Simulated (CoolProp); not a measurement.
Vapour-liquid equilibrium of R125 (1) + CF3OCH3 (HFE-143m) (2) at -7.95 °C; x and y are mole fractions of (1).

Computed with CoolProp (multi-fluid Helmholtz-energy mixture model, Lemmon 2005 and Akasaka 2012; pair parameters Bell 2016).

```tsv
x	bubble pressure (MPa)	y at the bubble point	dew pressure at overall composition x (MPa)	liquid density (mol/L)
0.05	0.2056	0.109	0.1978	11.90
0.15	0.2347	0.295	0.2113	11.86
0.25	0.2652	0.444	0.2269	11.81
0.35	0.2969	0.566	0.2451	11.75
0.45	0.3293	0.666	0.2666	11.69
0.55	0.3624	0.749	0.2924	11.63
0.65	0.3961	0.819	0.3238	11.57
0.75	0.4301	0.880	0.3629	11.49
0.85	0.4646	0.932	0.4127	11.42
0.95	0.4996	0.979	0.4775	11.34
```

No azeotrope shows between x = 0.05 and 0.95.

Pair parameters are fitted to limited data, so mixtures are less certain than the pure fluids.
